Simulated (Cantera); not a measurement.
**Adiabatic ignition**

An adiabatic, constant-volume homogeneous reactor starts with 3.71 % CH4, 0.556 % CO, 17.1 % O2, 78.6 % N2, at 1275 K and 9.87 atm.

Cantera simulation using GRI-Mech 3.0 (53 species, 325 reactions); the numbers are that mechanism's predictions, not measurements.

```json
[
 {"t (s)": "2.00e-6", "T (K)": "1275", "P (bar)": "10.0", "x CH4": "0.0371", "x CO": "0.00556", "x O2": "0.171", "x NO": "<1e-12", "x H2O2": "1.00e-10", "x CH2O": "4.31e-10"},
 {"t (s)": "5.70e-6", "T (K)": "1275", "P (bar)": "10.0", "x CH4": "0.0371", "x CO": "0.00556", "x O2": "0.171", "x NO": "<1e-12", "x H2O2": "7.23e-10", "x CH2O": "3.72e-9"},
 {"t (s)": "1.62e-5", "T (K)": "1275", "P (bar)": "10.00", "x CH4": "0.0371", "x CO": "0.00556", "x O2": "0.171", "x NO": "<1e-12", "x H2O2": "4.35e-9", "x CH2O": "3.32e-8"},
 {"t (s)": "4.62e-5", "T (K)": "1275", "P (bar)": "10.00", "x CH4": "0.0371", "x CO": "0.00556", "x O2": "0.171", "x NO": "<1e-12", "x H2O2": "1.80e-8", "x CH2O": "3.38e-7"},
 {"t (s)": "0.000132", "T (K)": "1275", "P (bar)": "10.0", "x CH4": "0.0371", "x CO": "0.00556", "x O2": "0.171", "x NO": "<1e-12", "x H2O2": "4.91e-8", "x CH2O": "4.37e-6"},
 {"t (s)": "0.000375", "T (K)": "1276", "P (bar)": "10.0", "x CH4": "0.0370", "x CO": "0.00556", "x O2": "0.171", "x NO": "<1e-12", "x H2O2": "1.35e-7", "x CH2O": "4.70e-5"},
 {"t (s)": "0.00107", "T (K)": "1281", "P (bar)": "10.1", "x CH4": "0.0363", "x CO": "0.00563", "x O2": "0.170", "x NO": "<1e-12", "x H2O2": "1.08e-6", "x CH2O": "0.000361"},
 {"t (s)": "0.00304", "T (K)": "2318", "P (bar)": "18.1", "x CH4": "<1e-12", "x CO": "0.000425", "x O2": "0.0932", "x NO": "0.000803", "x H2O2": "4.38e-7", "x CH2O": "<1e-12"},
 {"t (s)": "0.00866", "T (K)": "2310", "P (bar)": "18.1", "x CH4": "<1e-12", "x CO": "0.000410", "x O2": "0.0919", "x NO": "0.00349", "x H2O2": "4.27e-7", "x CH2O": "<1e-12"},
 {"t (s)": "0.0247", "T (K)": "2299", "P (bar)": "18.0", "x CH4": "<1e-12", "x CO": "0.000387", "x O2": "0.0898", "x NO": "0.00762", "x H2O2": "4.09e-7", "x CH2O": "<1e-12"},
 {"t (s)": "0.0702", "T (K)": "2293", "P (bar)": "18.0", "x CH4": "<1e-12", "x CO": "0.000375", "x O2": "0.0887", "x NO": "0.00989", "x H2O2": "4.00e-7", "x CH2O": "<1e-12"},
 {"t (s)": "0.200", "T (K)": "2292", "P (bar)": "17.9", "x CH4": "<1e-12", "x CO": "0.000374", "x O2": "0.0886", "x NO": "0.0100", "x H2O2": "4.00e-7", "x CH2O": "<1e-12"}
]
```
x: mole fraction; the columns are a selection and need not sum to one.

| Property | Result |
|---|---|
| time of steepest temperature rise | 1.67 ms |
| temperature at 0.200 s | 2292 K |
| equilibrium temperature | 2292 K |
| x(CH4) at 0.200 s | <1e-12 (gas-phase equilibrium <1e-12) |
| x(CO) at 0.200 s | 0.000374 (gas-phase equilibrium 0.000374) |
| x(O2) at 0.200 s | 0.0886 (gas-phase equilibrium 0.0886) |
